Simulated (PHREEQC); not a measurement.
Make-up at 25 °C: 0.016 mol H3AsO4 and 0.17 mol FeCl3 per kg of water. Closed to the air; pH follows from the charge balance.

Equilibrium calculation in PHREEQC: ion-association model, wateq4f.dat.

Q: Give the saturation index SI = log(IAP/K) of Scorodite (FeAsO4:2H2O), Hematite (Fe2O3), Fe(OH)3(a) (Fe(OH)3), Goethite (FeOOH), before anything precipitates. Which could form?

A: Scorodite +0.07; Hematite +9.70; Fe(OH)3(a) -2.05; Goethite +3.84. Supersaturated: Scorodite, Hematite, Goethite. (pH 1.80.)

The database's scorodite may be far more soluble than the real mineral, and it has no iron arsenate complexes; the constant wasn't checked at its source.
